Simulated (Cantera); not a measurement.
# Dilute partial oxidation

An isothermal, constant-pressure homogeneous reactor starts with 5.24 % C2H4, 0.830 % O2, 93.9 % N2, at 1475 K and 1.80 bar.

Computed with Cantera and GRI-Mech 3.0 (53 species, 325 reactions). GRI-Mech 3.0 was tuned for natural gas; its chemistry of ethylene as a main component is partial and can be far from experiment. GRI-Mech 3.0 stops at C3 and has no aromatics, soot or wall deposition, so with more carbon than oxygen in the feed, carbon stays in small species such as C2H2 where larger ones or solid carbon would form.

| t (s) | x C2H4 | x O2 | x NO | x HCO | x HCN | x CO2 | x N2O |
|---|---|---|---|---|---|---|---|
| 0.00100 | 0.0174 | 0.000366 | 3.27e-8 | 3.82e-8 | 1.14e-6 | 0.000231 | 2.74e-9 |
| 0.00185 | 0.0128 | 0.000201 | 2.68e-8 | 1.07e-8 | 1.15e-6 | 0.000235 | 2.46e-9 |
| 0.00343 | 0.00875 | 0.000112 | 2.34e-8 | 3.02e-9 | 1.15e-6 | 0.000237 | 2.06e-9 |
| 0.00634 | 0.00566 | 6.34e-5 | 2.17e-8 | 9.26e-10 | 1.15e-6 | 0.000238 | 1.57e-9 |
| 0.0117 | 0.00353 | 3.62e-5 | 2.08e-8 | 3.44e-10 | 1.14e-6 | 0.000239 | 1.05e-9 |
| 0.0217 | 0.00219 | 1.96e-5 | 2.00e-8 | 1.71e-10 | 1.14e-6 | 0.000241 | 5.55e-10 |
| 0.0403 | 0.00147 | 8.64e-6 | 1.92e-8 | 1.13e-10 | 1.14e-6 | 0.000242 | 1.92e-10 |
| 0.0745 | 0.00122 | 2.41e-6 | 1.79e-8 | 9.06e-11 | 1.14e-6 | 0.000244 | 3.12e-11 |
| 0.138 | 0.00119 | 2.62e-7 | 1.60e-8 | 8.43e-11 | 1.14e-6 | 0.000247 | 1.58e-12 |
| 0.255 | 0.00119 | 4.53e-9 | 1.31e-8 | 8.37e-11 | 1.14e-6 | 0.000251 | <1e-12 |
| 0.473 | 0.00119 | 2.48e-12 | 8.96e-9 | 8.40e-11 | 1.15e-6 | 0.000258 | <1e-12 |
| 0.875 | 0.00119 | <1e-12 | 4.46e-9 | 8.44e-11 | 1.15e-6 | 0.000268 | <1e-12 |
| 1.62 | 0.00120 | <1e-12 | 1.24e-9 | 8.54e-11 | 1.15e-6 | 0.000275 | <1e-12 |
| 3.00 | 0.00120 | <1e-12 | 1.32e-10 | 8.71e-11 | 1.15e-6 | 0.000271 | <1e-12 |
x: mole fraction; the columns are a selection and need not sum to one.

Equilibrium at this temperature and pressure: C2H4 0.000470, O2 <1e-12, NO <1e-12, HCO 1.13e-10, HCN 0.0524, CO2 1.85e-9, N2O <1e-12 (gas phase only).
